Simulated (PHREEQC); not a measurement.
Part of a PHREEQC output (ion-association model, wateq4f.dat) (species under 1e-09 mol/kgw left out):

```
Initial solution 1.

-----------------------------Solution composition------------------------------

	Elements           Molality       Moles

	As(3)             7.700e-02   7.700e-02
	C(4)              4.100e-05   4.100e-05
	Cs                8.200e-05   8.200e-05
	I                 2.700e-04   2.700e-04
	Li                2.700e-04   2.700e-04

----------------------------Description of solution----------------------------

                                       pH  =   6.088      Charge balance
                                       pe  =   4.000
                        Activity of water  =   0.999
                 Ionic strength (mol/kgw)  =   3.529e-04
                       Mass of water (kg)  =   1.000e+00
                 Total alkalinity (eq/kg)  =   8.200e-05
                       Total CO2 (mol/kg)  =   4.100e-05
                       Temperature (°C)  =  25.00
                  Electrical balance (eq)  =  -2.193e-15
 Percent error, 100*(Cat-|An|)/(Cat+|An|)  =  -0.00
                               Iterations  =   6
                                  Total H  = 1.112434e+02
                                  Total O  = 5.573731e+01

----------------------------Distribution of species----------------------------

                                               Log       Log       Log    mole V
   Species          Molality    Activity  Molality  Activity     Gamma  cm³/mol

   H+              8.333e-07   8.160e-07    -6.079    -6.088    -0.009      0.00
   OH-             1.252e-08   1.225e-08    -7.902    -7.912    -0.009     (0)
   H2O             5.551e+01   9.987e-01     1.744    -0.001     0.000     18.07
As(3)         7.700e-02
   H3AsO3          7.693e-02   7.694e-02    -1.114    -1.114     0.000     (0)
   H2AsO3-         6.820e-05   6.675e-05    -4.166    -4.176    -0.009     (0)
   H4AsO3+         3.178e-08   3.111e-08    -7.498    -7.507    -0.009     (0)
C(4)          4.100e-05
   CO2             2.635e-05   2.635e-05    -4.579    -4.579     0.000     (0)
   HCO3-           1.465e-05   1.434e-05    -4.834    -4.843    -0.009     (0)
Cs            8.200e-05
   Cs+             8.200e-05   8.025e-05    -4.086    -4.096    -0.009     (0)
I             2.700e-04
   I-              2.700e-04   2.642e-04    -3.569    -3.578    -0.009     (0)
Li            2.700e-04
   Li+             2.700e-04   2.643e-04    -3.569    -3.578    -0.009     (0)

------------------------------Saturation indices-------------------------------

  Phase               SI** log IAP   log K(298 K,   1 atm)

  Arsenolite       -0.85     -2.23   -1.38  As2O3
  As_native       -18.84    -31.38  -12.53  As
  AsI3            -34.27    -30.11    4.16  AsI3
  Claudetite       -0.89     -2.23   -1.34  As2O3
  CO2(g)           -3.11     -4.58   -1.47  CO2
  H2(g)           -20.18    -23.33   -3.15  H2
  H2O(g)           -1.51     -0.00    1.51  H2O
  O2(g)           -42.84    -45.73   -2.89  O2

**For a gas, SI = log10(fugacity). Fugacity = pressure * phi / 1 atm.
  For ideal gases, phi = 1.
```

Problem. What share of the C does its main species hold, and what mean charge does dissolved C carry?

Solution. CO2 holds 64 % of the C; over all its species the charge per C is -0.36.

No solid was allowed to form. Species that the database lacks are ignored. Rows of some solids may be left out of the saturation table. The pe isn't typed and stays at its default of 4, so the indices of metals, sulfur and redox gases mean little.
